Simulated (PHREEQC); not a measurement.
Part of a PHREEQC output (ion-association model, wateq4f.dat) (species under 1e-09 mol/kgw left out):

```
Initial solution 1.

-----------------------------Solution composition------------------------------

	Elements           Molality       Moles

	B                 3.120e-04   3.120e-04
	Cl                2.400e-03   2.400e-03
	Na                2.556e-03   2.556e-03

----------------------------Description of solution----------------------------

                                       pH  =   9.134      Charge balance
                                       pe  =   4.000
                        Activity of water  =   1.000
                 Ionic strength (mol/kgw)  =   2.556e-03
                       Mass of water (kg)  =   1.000e+00
                 Total alkalinity (eq/kg)  =   1.560e-04
                       Temperature (°C)  =  25.00
                  Electrical balance (eq)  =  -1.985e-18
 Percent error, 100*(Cat-|An|)/(Cat+|An|)  =  -0.00
                               Iterations  =   7
                                  Total H  = 1.110132e+02
                                  Total O  = 5.550717e+01

----------------------------Distribution of species----------------------------

                                               Log       Log       Log    mole V
   Species          Molality    Activity  Molality  Activity     Gamma  cm³/mol

   OH-             1.443e-05   1.364e-05    -4.841    -4.865    -0.024     (0)
   H2O             5.551e+01   9.999e-01     1.744    -0.000     0.000     18.07
B             3.120e-04
   H3BO3           1.704e-04   1.705e-04    -3.768    -3.768     0.000     (0)
   H2BO3-          1.416e-04   1.337e-04    -3.849    -3.874    -0.025     (0)
Cl            2.400e-03
   Cl-             2.400e-03   2.269e-03    -2.620    -2.644    -0.024     (0)
Na            2.556e-03
   Na+             2.556e-03   2.419e-03    -2.592    -2.616    -0.024     (0)

------------------------------Saturation indices-------------------------------

  Phase               SI** log IAP   log K(298 K,   1 atm)

  H2(g)           -26.27    -29.42   -3.15  H2
  H2O(g)           -1.51     -0.00    1.51  H2O
  Halite           -6.84     -5.26    1.58  NaCl
  O2(g)           -30.65    -33.54   -2.89  O2

**For a gas, SI = log10(fugacity). Fugacity = pressure * phi / 1 atm.
  For ideal gases, phi = 1.
```

Q: What share of the B does its main species hold, and what mean charge does dissolved B carry?

A: H3BO3 holds 55 % of the B; over all its species the charge per B is -0.45.

Precipitation was switched off in this run. Species that the database lacks are ignored. Rows of some solids may be left out of the saturation table. The pe isn't typed and stays at its default of 4, so the indices of metals, sulfur and redox gases mean little.
